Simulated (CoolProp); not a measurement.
A single-stage vapour-compression cycle with the fluid: evaporating at 288.15 K (dew point), condensing at 337.15 K (bubble point), superheat 8 K, subcooling 5 K, compressor efficiency 0.85, no pressure losses. The same conditions are run with several fluids, on thermodynamics alone (safety and materials aside).

Model: reference Helmholtz-energy equation of state of each fluid (chloromethane (R40): Thol 2014; fluoroethane (R161): Wu 2012; isobutene: Lemmon 2005; R152A: Outcalt 1996; R1234ze(E): Thol 2016; propylene: Lemmon 2013), in CoolProp.

Task: Rank chloromethane (R40), fluoroethane (R161), isobutene, R152A, R1234ze(E), propylene by cooling COP, highest first.

Result: chloromethane (R40) (4.17), isobutene (4.13), R152A (4.02), fluoroethane (R161) (3.89), R1234ze(E) (3.84), propylene (3.65)

```
fluid                pressure ratio  discharge temperature (K)  refrigerating effect (kJ/kg)  volumetric capacity (kJ/m³)
-------------------  --------------  -------------------------  ----------------------------  ---------------------------
chloromethane (R40)            3.66                      394.8                           320                         3050
fluoroethane (R161)            3.39                      365.8                           263                         4070
isobutene                      3.86                      346.5                           275                         1490
R152A                          3.76                      362.5                           218                         2860
R1234ze(E)                     3.85                      345.9                           119                         2210
propylene                      3.07                      358.3                           244                         4360
```
